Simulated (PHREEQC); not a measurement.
Part of a PHREEQC output (ion-association model, phreeqc.dat) (species under 1e-09 mol/kgw left out):

```
Initial solution 1.

-----------------------------Solution composition------------------------------

	Elements           Molality       Moles

	Ca                1.800e-03   1.800e-03
	Cd                6.600e-03   6.600e-03
	Cl                1.468e-01   1.468e-01

----------------------------Description of solution----------------------------

                                       pH  =   0.976      Charge balance
                                       pe  =   4.000
    Specific Conductance (µS/cm,  20°C)  = 40715
                        Density (g/cm³)  =   1.00178
                               Volume (L)  =   1.00436
                        Activity of water  =   0.995
                 Ionic strength (mol/kgw)  =   1.425e-01
                       Mass of water (kg)  =   1.000e+00
                 Total alkalinity (eq/kg)  =  -1.300e-01
                       Temperature (°C)  =  20.00
                  Electrical balance (eq)  =   7.503e-15
 Percent error, 100*(Cat-|An|)/(Cat+|An|)  =   0.00
                               Iterations  =   9
                                  Total H  = 1.111424e+02
                                  Total O  = 5.550622e+01

----------------------------Distribution of species----------------------------

                                               Log       Log       Log    mole V
   Species          Molality    Activity  Molality  Activity     Gamma  cm³/mol

   H+              1.300e-01   1.056e-01    -0.886    -0.976    -0.090      0.00
   H2O             5.551e+01   9.953e-01     1.744    -0.002     0.000     18.05
Ca            1.800e-03
   Ca+2            1.800e-03   6.411e-04    -2.745    -3.193    -0.448    -17.43
Cd            6.600e-03
   CdCl+           4.205e-03   3.212e-03    -2.376    -2.493    -0.117      5.65
   CdCl2           1.318e-03   1.362e-03    -2.880    -2.866     0.014     23.14
   Cd+2            9.691e-04   3.300e-04    -3.014    -3.482    -0.468    -18.27
   CdCl3-          1.081e-04   8.254e-05    -3.966    -4.083    -0.117     73.47
Cl            1.468e-01
   Cl-             1.396e-01   1.037e-01    -0.855    -0.984    -0.129     18.22
   CdCl+           4.205e-03   3.212e-03    -2.376    -2.493    -0.117      5.65
   CdCl2           1.318e-03   1.362e-03    -2.880    -2.866     0.014     23.14
   CdCl3-          1.081e-04   8.254e-05    -3.966    -4.083    -0.117     73.47

------------------------------Saturation indices-------------------------------

  Phase               SI** log IAP   log K(293 K,   1 atm)

  Cd(OH)2         -15.18     -1.53   13.65  Cd(OH)2
  H2(g)            -9.99    -13.08   -3.09  H2
  H2O(g)           -1.64     -0.00    1.63  H2O
  O2(g)           -65.01    -67.86   -2.85  O2

**For a gas, SI = log10(fugacity). Fugacity = pressure * phi / 1 atm.
  For ideal gases, phi = 1.
```

Problem. What share of the Cl does its main species hold, and what mean charge does dissolved Cl carry?

Solution. Cl- holds 95 % of the Cl; over all its species the charge per Cl is -0.92.

This is a speciation only: nothing precipitates in the calculation. Rows of some solids may be left out of the saturation table. The pe isn't typed and stays at its default of 4, so the indices of metals, sulfur and redox gases mean little.
